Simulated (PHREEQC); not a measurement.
Solution (15 °C): 0.0051 mol SrCl2 and 0.024 mol Na2SO4 per kg of water. Closed to the air; pH follows from the charge balance.

Equilibrium calculation in PHREEQC: ion-association model, phreeqc.dat.

Problem. Give the saturation index SI = log(IAP/K) of Celestite (SrSO4), Halite (NaCl), before anything precipitates. Which could form?

Solution. Celestite +1.66; Halite -5.09. Supersaturated: Celestite.
